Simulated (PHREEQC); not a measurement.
Part of a PHREEQC output (ion-association model, wateq4f.dat) (species under 1e-09 mol/kgw left out):

```
Initial solution 1.

-----------------------------Solution composition------------------------------

	Elements           Molality       Moles

	F                 2.001e-01   2.001e-01
	Tma               1.200e-04   1.200e-04

----------------------------Description of solution----------------------------

                                       pH  =   1.975      Charge balance
                                       pe  =   4.000
                        Activity of water  =   0.997
                 Ionic strength (mol/kgw)  =   1.177e-02
                       Mass of water (kg)  =   1.000e+00
                 Total alkalinity (eq/kg)  =  -2.000e-01
                       Temperature (°C)  =  25.00
                  Electrical balance (eq)  =  -9.899e-12
 Percent error, 100*(Cat-|An|)/(Cat+|An|)  =  -0.00
                               Iterations  =   9
                                  Total H  = 1.112124e+02
                                  Total O  = 5.550622e+01

----------------------------Distribution of species----------------------------

                                               Log       Log       Log    mole V
   Species          Molality    Activity  Molality  Activity     Gamma  cm³/mol

   H+              1.165e-02   1.058e-02    -1.934    -1.975    -0.042      0.00
   H2O             5.551e+01   9.970e-01     1.744    -0.001     0.000     18.07
F             2.001e-01
   HF              1.153e-01   1.156e-01    -0.938    -0.937     0.001     (0)
   H2F2            3.472e-02   3.482e-02    -1.459    -1.458     0.001     (0)
   F-              8.157e-03   7.283e-03    -2.088    -2.138    -0.049     (0)
   HF2-            3.618e-03   3.230e-03    -2.442    -2.491    -0.049     (0)
Tma           1.200e-04
   Tma+            1.200e-04   1.073e-04    -3.921    -3.969    -0.048     (0)

------------------------------Saturation indices-------------------------------

  Phase               SI** log IAP   log K(298 K,   1 atm)

  H2(g)           -11.95    -15.10   -3.15  H2
  H2O(g)           -1.51     -0.00    1.51  H2O
  O2(g)           -59.29    -62.18   -2.89  O2

**For a gas, SI = log10(fugacity). Fugacity = pressure * phi / 1 atm.
  For ideal gases, phi = 1.
```

Question: What share of the F does its main species hold, and what mean charge does dissolved F carry?

Answer: HF holds 58 % of the F; over all its species the charge per F is -0.06.

This is a speciation only: nothing precipitates in the calculation. (CH3)4N+ isn't in the database: it is added as a free cation with an ion size of 4 Å. wateq4f.dat counts part of the HF as a dimer, H2F2, which phreeqc.dat doesn't know; its constant is uncertain. Rows of some solids may be left out of the saturation table. The pe isn't typed and stays at its default of 4, so the indices of metals, sulfur and redox gases mean little.
